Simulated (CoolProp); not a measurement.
The fluid at 293.15 K and 0.085 MPa is compressed adiabatically to 0.431 MPa with isentropic efficiency 0.6. The same conditions are run with several fluids, on thermodynamics alone (safety and materials aside).

Model: reference Helmholtz-energy equation of state of each fluid (R1234ze(Z): Akasaka 2019; R410A: Lemmon 2003; fluoroethane (R161): Wu 2012; R125: Lemmon 2005), in CoolProp. Blends and air are pseudo-pure fits.

| fluid | work (kJ/kg) | final temperature (K) | final density (kg/m³) |
|---|---|---|---|
| R1234ze(Z) | 58.4 | 365.2 | 17.6 |
| R410A | 100 | 408.0 | 9.39 |
| fluoroethane (R161) | 150 | 403.6 | 6.33 |
| R125 | 57.6 | 364.6 | 17.6 |
